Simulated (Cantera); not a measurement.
What does this Cantera script print?

```python
import numpy as np
import cantera as ct

gas_names = """
    C CH CH2 CH3 CH4 CN C2 C2H C2H2,acetylene C2H2,vinylidene C2H3,vinyl CH3CN C2H4 C2H5 C2H6 CCN CNC
    C2N2 C3 C3H3,propargyl C3H4,allene C3H4,propyne C3H4,cyclo- C3H5,allyl C3H6,propylene C3H6,cyclo-
    C3H7,n-propyl C3H7,i-propyl C3H8 C4 C4H2 C4H4,1,3-cyclo- C4H6,butadiene C4H6,2-butyne C4H6,cyclo-
    C4H8,1-butene C4H8,cis2-buten C4H8,tr2-butene C4H8,isobutene C4H8,cyclo- C4H9,n-butyl C4H9,i-butyl
    C4H9,s-butyl C4H9,t-butyl C4H10,isobutane C4H10,n-butane C4N2 C5 C5H6,1,3cyclo- C5H8,cyclo-
    C5H10,1-pentene C5H10,cyclo- C5H11,pentyl C5H11,t-pentyl C5H12,n-pentane C5H12,i-pentane
    CH3C(CH3)2CH3 C6H2 C6H5,phenyl C6H6 C6H10,cyclo- C6H12,1-hexene C6H12,cyclo- C6H13,n-hexyl
    C7H7,benzyl C7H8 C7H14,1-heptene C7H15,n-heptyl C7H16,n-heptane C8H8,styrene C8H10,ethylbenz
    C8H16,1-octene C8H17,n-octyl C8H18,isooctane C8H18,n-octane C9H19,n-nonyl C10H8,naphthale
    C10H21,n-decyl C12H9,o-bipheny C12H10,bipheny H HCN HCCN HNC H2 N NH NH2 NH3 N2 N2H2 N2H4 Ti
""".split()
cond_names = """
    C(gr) C6H6(L) C7H8(L) C8H18(L),n-octa Ti(a) Ti(b) Ti(L) TiC(s) TiC(L) TiN(s) TiN(L)
""".split()


def load(file, names, dense=False):
    # The tables refer to 1 bar. Condensed volumes are neglected.
    table = {s.name: s for s in ct.Species.list_from_file(file)}
    out = []
    for n in names:
        d = dict(table[n].input_data)
        d["thermo"] = dict(d["thermo"], **{"reference-pressure": 1e5})
        if dense:
            d["equation-of-state"] = {"model": "constant-volume", "density": "1e6 g/cm^3"}
        out.append(ct.Species.from_dict(d))
    return out


gas = ct.Solution(thermo="ideal-gas", species=load("nasa_gas.yaml", gas_names))
cond = {s.name: ct.Solution(thermo="fixed-stoichiometry", species=[s], name=s.name)
        for s in load("nasa_condensed.yaml", cond_names, dense=True)}
atoms = {
    'Ti(NMe2)4': {'Ti': 1, 'C': 8, 'H': 24, 'N': 4},
    'CH4': {'C': 1, 'H': 4},
}
top_T = {'C(gr)': 4500}  # K; cautious upper limits of use, not melting points


def equilibrate(T, P, feed):
    n = {}
    for name, mol in feed.items():
        for a, k in atoms[name].items():
            n[a] = n.get(a, 0.0) + k * mol
    gas.TPX = T, P, n
    mass = sum(n.values()) * gas.mean_molecular_weight
    gas.equilibrate("TP")
    valid = [c for c in cond.values() if c.min_temp <= T <= top_T.get(c.name, c.max_temp)]
    mix = ct.Mixture([(gas, mass / gas.mean_molecular_weight)] + [(c, 0.0) for c in valid])
    mix.T, mix.P = T, P
    mix.equilibrate("TP", solver="vcs", rtol=1e-11, max_steps=5000)
    return mix


results = []
feed = {'Ti(NMe2)4': 1, 'CH4': 5.2}  # mol
P = 10000  # Pa
for T in [1500, 1550, 1600, 1650, 1700, 1750, 1800, 1850, 1900, 1950, 2000, 2050, 2100]:
    mix = equilibrate(T, P, feed)
    results.append((T, P, feed, dict(zip(mix.species_names, mix.species_moles))))
    x = sorted(zip(gas.X, gas.species_names), reverse=True)
    print(f"T = {T:g} K  P = {P:g} Pa  gas = {mix.phase_moles(0):.4g} mol")
    print("   x: " + "  ".join(f"{s} {v:.3e}" for v, s in x if v > 1e-06))
    print("   condensed (mol): " + ("  ".join(f"{mix.phase(i).name} {mix.phase_moles(i):.4g}"
          for i in range(1, mix.n_phases) if mix.phase_moles(i) > 1e-12) or "none"))
```

Result:

```
T = 1500 K  P = 10000 Pa  gas = 24.35 mol
   x: H2 9.191e-01  N2 8.031e-02  HCN 2.872e-04  CH4 2.171e-04  H 5.337e-05  C2H2,acetylene 8.295e-06  HNC 4.848e-06  NH3 1.546e-06
   condensed (mol): C(gr) 12.27  TiC(s) 0.9189  TiN(s) 0.0811
T = 1550 K  P = 10000 Pa  gas = 24.4 mol
   x: H2 9.175e-01  N2 8.177e-02  HCN 4.073e-04  CH4 1.712e-04  H 9.540e-05  C2H2,acetylene 1.472e-05  HNC 8.043e-06  NH3 1.345e-06
   condensed (mol): C(gr) 12.18  TiC(s) 1
T = 1600 K  P = 10000 Pa  gas = 24.4 mol
   x: H2 9.174e-01  N2 8.168e-02  HCN 5.603e-04  H 1.647e-04  CH4 1.374e-04  C2H2,acetylene 2.523e-05  HNC 1.282e-05  NH3 1.173e-06
   condensed (mol): C(gr) 12.18  TiC(s) 1
T = 1650 K  P = 10000 Pa  gas = 24.4 mol
   x: H2 9.172e-01  N2 8.158e-02  HCN 7.557e-04  H 2.751e-04  CH4 1.118e-04  C2H2,acetylene 4.184e-05  HNC 1.985e-05  NH3 1.030e-06
   condensed (mol): C(gr) 12.18  TiC(s) 1
T = 1700 K  P = 10000 Pa  gas = 24.4 mol
   x: H2 9.169e-01  N2 8.144e-02  HCN 1.001e-03  H 4.462e-04  CH4 9.209e-05  C2H2,acetylene 6.730e-05  HNC 2.994e-05
   condensed (mol): C(gr) 12.17  TiC(s) 1
T = 1750 K  P = 10000 Pa  gas = 24.41 mol
   x: H2 9.165e-01  N2 8.127e-02  HCN 1.304e-03  H 7.041e-04  C2H2,acetylene 1.053e-04  CH4 7.671e-05  HNC 4.408e-05  CH3 1.196e-06
   condensed (mol): C(gr) 12.16  TiC(s) 1
T = 1800 K  P = 10000 Pa  gas = 24.41 mol
   x: H2 9.159e-01  N2 8.106e-02  HCN 1.673e-03  H 1.084e-03  C2H2,acetylene 1.606e-04  CH4 6.455e-05  HNC 6.349e-05  CH3 1.545e-06
   condensed (mol): C(gr) 12.15  TiC(s) 1
T = 1850 K  P = 10000 Pa  gas = 24.42 mol
   x: H2 9.151e-01  N2 8.080e-02  HCN 2.116e-03  H 1.630e-03  C2H2,acetylene 2.393e-04  HNC 8.957e-05  CH4 5.482e-05  CH3 1.966e-06
   condensed (mol): C(gr) 12.13  TiC(s) 1
T = 1900 K  P = 10000 Pa  gas = 24.43 mol
   x: H2 9.139e-01  N2 8.049e-02  HCN 2.642e-03  H 2.399e-03  C2H2,acetylene 3.490e-04  HNC 1.240e-04  CH4 4.695e-05  CH3 2.470e-06
   condensed (mol): C(gr) 12.11  TiC(s) 1
T = 1950 K  P = 10000 Pa  gas = 24.44 mol
   x: H2 9.125e-01  N2 8.012e-02  H 3.463e-03  HCN 3.258e-03  C2H2,acetylene 4.987e-04  HNC 1.687e-04  CH4 4.051e-05  CH3 3.063e-06
   condensed (mol): C(gr) 12.09  TiC(s) 1
T = 2000 K  P = 10000 Pa  gas = 24.46 mol
   x: H2 9.105e-01  N2 7.967e-02  H 4.907e-03  HCN 3.971e-03  C2H2,acetylene 6.994e-04  HNC 2.257e-04  CH4 3.519e-05  CH3 3.753e-06
   condensed (mol): C(gr) 12.06  TiC(s) 1
T = 2050 K  P = 10000 Pa  gas = 24.48 mol
   x: H2 9.079e-01  N2 7.915e-02  H 6.836e-03  HCN 4.789e-03  C2H2,acetylene 9.640e-04  HNC 2.973e-04  CH4 3.074e-05  CH3 4.548e-06
   condensed (mol): C(gr) 12.03  TiC(s) 1
T = 2100 K  P = 10000 Pa  gas = 24.51 mol
   x: H2 9.046e-01  N2 7.853e-02  H 9.371e-03  HCN 5.716e-03  C2H2,acetylene 1.307e-03  HNC 3.861e-04  CH4 2.700e-05  CH3 5.452e-06  CN 1.733e-06
   condensed (mol): C(gr) 11.99  TiC(s) 1
```

Cantera equilibrium calculation (NASA polynomials, part measured and part estimated; ideal gas, pure solids and liquids). The feed counts by its element totals alone. Mutual solubility and eutectic melting of coexisting phases are not modelled. TiN, TiC: taken at fixed stoichiometry. Condensed phases not in the tables: solid solutions among these carbides, nitrides and lower oxides.
